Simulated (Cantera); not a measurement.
A freely propagating, adiabatic, planar premixed flame of C2H4 : O2 : N2 = 1 : 2.5 : 9.4 (molar parts), unburnt at 425 K and 100.0 Torr; multicomponent+Soret transport, grid criteria slope 0.08 and curve 0.16, no radiation.

Computed with Cantera and GRI-Mech 3.0 (53 species, 325 reactions). GRI-Mech 3.0 was tuned for natural gas; its chemistry of ethylene as a main component is partial and can be far from experiment. Burning velocities carry a grid error of a few per cent, more on coarse grids.

Q: Predict: laminar burning velocity; thermal thickness; peak x(C2H2); peak x(C2H); peak x(CO); peak x(CH2CO).

A: 
```json
{
 "laminar_burning_velocity": "180 cm/s",
 "thermal_thickness": "1.59 mm",
 "peak x(C2H2)": "0.00439",
 "peak x(C2H)": "1.34e-5",
 "peak x(CO)": "0.106",
 "peak x(CH2CO)": "0.00315"
}
```
